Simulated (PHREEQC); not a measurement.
Synthetic water in mg/L, 25 °C, pH 2.96, pe 9.2: Na 121; K 0.0888; Ca 135; Mg 64.8; Cl 165; S(6) as SO4 921; Zn 2.57; Ba 5.73; B 0.161.

Na is adjusted to close the charge balance.
Valence states are taken as typed.

The numbers come from PHREEQC with the ion-association model, wateq4f.dat.

Precipitation was switched off in this run.

Problem. Estimate the ionic strength.

Solution. ionic strength 0.0309 mol/kgw.

Problem. In which forms is Ba present?

Solution. Ba+2 51 %, BaSO4 49 % of the Ba.

Examples of supersaturated solids here: Barite. Others may be too. Complexes and solids missing from the database can't appear.
